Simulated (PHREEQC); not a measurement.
Predominance of Cu at 25 °C: total Cu 3e-05 mol/kgw, in an inert sodium salt; pH is set by adding NaOH or an inert acid, and the ionic strength runs from 0.10 to 0.24 mol/kgw over the map. No CO2 enters from the air. The second axis is pe, inside the stability field of water, with full redox equilibrium. Solids allowed: Tenorite, CuMetal, Cuprite. Others were left out.  Each point names the form that holds most of the Cu.

Computed with PHREEQC (ion-association model, wateq4f.dat).

**Question.** Which form predominates at each of these points? (1) pH 2, pe 5 (Eh 0.30 V); (2) pH 8, pe 9 (Eh 0.53 V); (3) pH 3, pe 16 (Eh 0.95 V); (4) pH 10, pe -1 (Eh -0.06 V); (5) pH 9, pe 4 (Eh 0.24 V); (6) pH 12, pe -10 (Eh -0.59 V).

**Answer.** (1) Cu+2; (2) Tenorite (solid); (3) Cu+2; (4) Cuprite (solid); (5) Tenorite (solid); (6) CuMetal (solid).

Phases and species missing from the database can't appear, and slow reactions may keep a real system off this map.
